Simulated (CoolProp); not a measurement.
The fluid at 615 K and 17.8 MPa flows at 0.19 m/s in a round tube of 10 mm bore and 45 µm roughness, fully developed (64/Re and Nu = 3.66 if laminar; Colebrook and Gnielinski if turbulent). The same conditions are run with several fluids, on thermodynamics alone (safety and materials aside).

Computed with CoolProp (reference Helmholtz-energy equation of state of each fluid (n-decane: Lemmon 2006; p-xylene: Zhou 2012; n-dodecane: Lemmon 2004; o-xylene: Zhou 2012; m-xylene: Zhou 2012)).

| fluid | Reynolds number | Darcy friction factor | pressure drop (Pa/m) | heat-transfer coefficient (W/(m² K)) | mass flow (kg/h) |
|---|---|---|---|---|---|
| n-decane | ___ | 0.0378 | 35.2 | 569 | 27.7 |
| p-xylene | 12200 | 0.0359 | 38.1 | 677 | 31.6 |
| n-dodecane | ___ | 0.0387 | 38.0 | 542 | ___ |
| o-xylene | 10200 | 0.0369 | 40.7 | 608 | 32.8 |
| m-xylene | 12200 | 0.0359 | 37.9 | 659 | 31.4 |

### Question
Some entries are withheld; supply them.

### Answer

- n-decane, Reynolds number: 8810
- n-dodecane, Reynolds number: 7670
- n-dodecane, mass flow (kg/h): 29.2

Transport values come from each fluid's own correlations.
